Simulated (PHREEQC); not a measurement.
A solution holds 0.13 mol/kgw FeSO4, 6e-05 mol/kgw CuCl2 and 0.00027 mol/kgw NaCl, at 25 °C. Closed to the air; pH follows from the charge balance.

The numbers come from PHREEQC with the ion-association model, wateq4f.dat.

**Question.** Give the saturation index SI = log(IAP/K) of Cu(OH)2 (Cu(OH)2), Melanterite (FeSO4:7H2O), before anything precipitates. Which could form?

**Answer.** Cu(OH)2 -2.04; Melanterite -1.24. All of them are undersaturated. (pH 5.83.)
